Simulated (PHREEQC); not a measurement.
Predominance of Ca at 25 °C: total Ca 1e-06 mol/kgw, in an inert sodium salt; pH is set by adding NaOH or an inert acid, and the ionic strength runs from 0.10 to 0.72 mol/kgw over the map. No CO2 enters from the air. The second axis is log10 of total P in mol/kgw; Ca is present as Ca, under 0.21 atm of O2. Solids allowed: Portlandite, Hydroxyapatite. Others were left out.  Each point names the form that holds most of the Ca.

All values are PHREEQC results (ion-association model, wateq4f.dat), not measurements.

```
log total P | pH from 4 to 13 in steps of 0.56
  -1.2 | a  a  a  a  a  c  c  c  b  b  b  b  b  b  b  b  b
 -1.62 | a  a  a  a  a  a  a  c  b  b  b  b  b  b  b  b  b
 -2.03 | a  a  a  a  a  a  a  a  a  b  b  b  b  b  b  b  b
 -2.45 | a  a  a  a  a  a  a  a  a  a  b  b  b  b  b  b  b
 -2.87 | a  a  a  a  a  a  a  a  a  a  b  b  b  b  b  b  b
 -3.28 | a  a  a  a  a  a  a  a  a  a  a  b  b  b  b  b  b
  -3.7 | a  a  a  a  a  a  a  a  a  a  a  a  b  b  b  b  b
 -4.12 | a  a  a  a  a  a  a  a  a  a  a  a  a  b  b  b  b
 -4.53 | a  a  a  a  a  a  a  a  a  a  a  a  a  b  b  b  b
 -4.95 | a  a  a  a  a  a  a  a  a  a  a  a  a  a  a  b  a
 -5.37 | a  a  a  a  a  a  a  a  a  a  a  a  a  a  a  a  a
 -5.78 | a  a  a  a  a  a  a  a  a  a  a  a  a  a  a  a  a
  -6.2 | a  a  a  a  a  a  a  a  a  a  a  a  a  a  a  a  a
```

Key: a = Ca+2, b = CaPO4-, c = CaHPO4 (aq).

Phases and species missing from the database can't appear, and slow reactions may keep a real system off this map. H3PO4, which wateq4f.dat lacks, is added to it with the constant of phreeqc.dat.
